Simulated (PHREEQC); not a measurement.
Part of a PHREEQC output (ion-association model, phreeqc.dat) (species under 1e-09 mol/kgw left out):

```
Initial solution 1.

-----------------------------Solution composition------------------------------

	Elements           Molality       Moles

	Cl                7.260e-04   7.260e-04
	Fe(2)             8.300e-05   8.300e-05
	Na                7.600e-03   7.600e-03
	S(-2)             7.600e-03   7.600e-03

----------------------------Description of solution----------------------------

                                       pH  =   8.055      Charge balance
                                       pe  =   4.000
    Specific Conductance (µS/cm,  20°C)  = 734
                        Density (g/cm³)  =   0.99850
                               Volume (L)  =   1.00196
                        Activity of water  =   1.000
                 Ionic strength (mol/kgw)  =   7.600e-03
                       Mass of water (kg)  =   1.000e+00
                 Total alkalinity (eq/kg)  =   7.040e-03
                       Temperature (°C)  =  20.00
                  Electrical balance (eq)  =  -3.192e-17
 Percent error, 100*(Cat-|An|)/(Cat+|An|)  =  -0.00
                               Iterations  =   9
                                  Total H  = 1.110206e+02
                                  Total O  = 5.550622e+01

----------------------------Distribution of species----------------------------

                                               Log       Log       Log    mole V
   Species          Molality    Activity  Molality  Activity     Gamma  cm³/mol

   OH-             8.521e-07   7.770e-07    -6.070    -6.110    -0.040     -4.27
   H+              9.549e-09   8.808e-09    -8.020    -8.055    -0.035      0.00
   H2O             5.551e+01   9.997e-01     1.744    -0.000     0.000     18.05
Cl            7.260e-04
   Cl-             7.260e-04   6.624e-04    -3.139    -3.179    -0.040     17.96
Fe(2)         8.300e-05
   Fe(HS)2         4.757e-05   4.765e-05    -4.323    -4.322     0.001     (0)
   Fe(HS)3-        3.543e-05   3.235e-05    -4.451    -4.490    -0.039     (0)
   Fe+2            1.945e-09   1.376e-09    -8.711    -8.862    -0.151    -22.30
Na            7.600e-03
   Na+             7.600e-03   6.949e-03    -2.119    -2.158    -0.039     -1.68
S(-2)         7.600e-03
   HS-             6.838e-03   6.235e-03    -2.165    -2.205    -0.040     20.40
   H2S             5.609e-04   5.619e-04    -3.251    -3.250     0.001     37.14
   Fe(HS)2         4.757e-05   4.765e-05    -4.323    -4.322     0.001     (0)
   Fe(HS)3-        3.543e-05   3.235e-05    -4.451    -4.490    -0.039     (0)
   S-2             8.609e-08   6.035e-08    -7.065    -7.219    -0.154     (0)

------------------------------Saturation indices-------------------------------

  Phase               SI** log IAP   log K(293 K,   1 atm)

  FeS(ppt)          0.90     -3.01   -3.92  FeS
  H2(g)           -24.15    -27.24   -3.09  H2
  H2O(g)           -1.63     -0.00    1.63  H2O
  H2S(g)           -2.26    -10.26   -8.00  H2S
  Halite           -6.90     -5.34    1.57  NaCl
  Mackinawite       1.64     -3.01   -4.65  FeS
  O2(g)           -36.69    -39.54   -2.85  O2
  Pyrite           29.46     10.84  -18.62  FeS2
  Sulfur           15.86     20.86    5.00  S

**For a gas, SI = log10(fugacity). Fugacity = pressure * phi / 1 atm.
  For ideal gases, phi = 1.
```

### Question
What share of the S does its main species hold, and what mean charge does dissolved S carry?

### Answer
HS- holds 90 % of the S; over all its species the charge per S is -0.90.

This is a speciation only: nothing precipitates in the calculation. Saturation is exceeded, for instance for Mackinawite, FeS(ppt); the values hold only as long as no solid forms. Rows of some solids may be left out of the saturation table. The pe isn't typed and stays at its default of 4, so the indices of metals, sulfur and redox gases mean little.
